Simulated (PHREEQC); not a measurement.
PHREEQC input (ion-association model, wateq4f.dat):

```
SOLUTION_MASTER_SPECIES
  An  An-  0  An  62.0  # stands for a non-complexing anion
SOLUTION_SPECIES
  An- = An-
    -log_k 0
    -gamma 3.0 0
PHASES
  Fix_H+
    H+ = H+
    -log_k 0
SOLUTION 1
  temp 25
  units mmol/kgw
  pH 7 charge
  S(6) 0.73
  Cu(2) 0.73
  Na 1
  An 1
END
SELECTED_OUTPUT 1
  -reset false
  -pH true
  -pe true
  -ionic_strength true
  -water true
  -totals Cu Na S Cu(1) Cu(2) S(-2) S(6)
  -molalities Hfo_wOH Hfo_wOH2+ Hfo_wO- Hfo_sOH Hfo_sOH2+ Hfo_sO- Hfo_sOCu+ Hfo_wOCu+ Hfo_wSO4- Hfo_wOHSO4-2
  -saturation_indices Tenorite Brochantite Antlerite Mirabilite Chalcanthite
USER_PUNCH 1
  -headings sigma psi
  10 PUNCH EDL("sigma", "Hfo"), EDL("psi", "Hfo")
PRINT
  -reset false
USE solution 1
SURFACE 1
  Hfo_wOH 0.00831461 600 3.7
  Hfo_sOH 0.000207865
EQUILIBRIUM_PHASES 1
  Fix_H+ -4 HAn 10
    -force_equality true
  O2(g) -0.68 10
END
# ... the last block is repeated for the other 16 points of pH, with NaOH or the acid as the point needs
```

Selected output (columns that matter, 17 of 17 rows; pH added in front):

```
pH	mu	Cu	Na	S	m_Hfo_wOH	m_Hfo_wOH2+	m_Hfo_wO-	si_Tenorite	si_Brochantite	si_Antlerite	si_Mirabilite	si_Chalcanthite	sigma	psi
4	0.0045536	0.00058522	0.00099999	1.6792e-08	0.0031079	0.0043866	5.0445e-05	-2.9743	-12.69	-10.285	-12.881	-8.6467	0.14702	0.18577
4.5	0.003223	0.00036926	0.001	4.3696e-08	0.0041076	0.0031672	0.00012204	-2.157	-9.9761	-8.3891	-12.428	-8.3852	0.094054	0.17172
5	0.0019739	0.00011555	0.001	1.3888e-07	0.0047483	0.0021758	0.00023739	-1.6411	-8.3755	-7.3043	-11.88	-8.3322	0.053635	0.15552
5.5	0.0014	1.7936e-05	0.001	6.9126e-07	0.0050456	0.0016734	0.00034852	-1.4395	-7.8533	-6.9838	-11.158	-8.415	0.029766	0.13424
6	0.0012053	2.1642e-06	0.001	4.7643e-06	0.0051852	0.0014446	0.00042637	-1.3629	-7.7027	-6.9098	-10.311	-8.4941	0.016794	0.10914
6.5	0.0011457	2.8457e-07	0.001	3.5005e-05	0.0052926	0.0012974	0.00049462	-1.3147	-7.6419	-6.8972	-9.4424	-8.578	0.0095624	0.082854
7	0.0014716	8.1623e-08	0.0012185	0.00018205	0.0055028	0.0010947	0.00063369	-1.2405	-7.6379	-6.9673	-8.568	-8.7963	0.0063264	0.058641
7.5	0.0023308	7.2151e-08	0.0018222	0.00046317	0.0057635	0.00081935	0.00092877	-1.1143	-7.7462	-7.2018	-7.8414	-9.2832	0.0045382	0.037695
8	0.0029718	8.5686e-08	0.0022947	0.00066798	0.0058555	0.00064741	0.0012132	-1.0118	-8.1886	-7.7467	-7.4999	-10.033	0.0018386	0.014575
8.5	0.0031739	9.3772e-08	0.0024845	0.00072194	0.0058475	0.00058618	0.0013363	-0.9686	-8.9854	-8.5868	-7.4023	-10.96	-0.0016219	-0.012486
9	0.0032504	9.9852e-08	0.0026032	0.00072908	0.005817	0.00054957	0.0014105	-0.9406	-9.8704	-9.4998	-7.3595	-11.929	-0.0058423	-0.040541
9.5	0.0033445	1.0854e-07	0.002767	0.00072987	0.0057656	0.00050541	0.0015068	-0.9042	-10.726	-10.392	-7.3084	-12.894	-0.011891	-0.068195
10	0.0035268	1.2398e-07	0.0030611	0.00072996	0.0056708	0.00044259	0.0016645	-0.8466	-11.499	-11.222	-7.2251	-13.839	-0.021489	-0.094789
10.5	0.0039385	1.5487e-07	0.0036583	0.00072997	0.0054822	0.00035474	0.0019409	-0.7505	-12.121	-11.941	-7.0798	-14.75	-0.037352	-0.11955
11	0.0049849	2.2801e-07	0.0050227	0.00072996	0.0050863	0.00024194	0.0024496	-0.5844	-12.472	-12.457	-6.8262	-15.599	-0.064422	-0.14122
11.5	0.0079138	4.6409e-07	0.0085119	0.00072995	0.0042409	0.0001206	0.0034165	-0.2823	-12.297	-12.585	-6.4172	-16.331	-0.11182	-0.15758
12	0.016696	1.8438e-06	0.018205	0.00072992	0.0026695	3.2152e-05	0.0050774	0.2906	-11.076	-11.936	-5.858	-16.828	-0.18808	-0.16509
```

Along this series the solution becomes supersaturated in solids that the run did not let form, among them Tenorite. The database's constant for dissolved Cu(OH)2 is higher than later reviews accept.
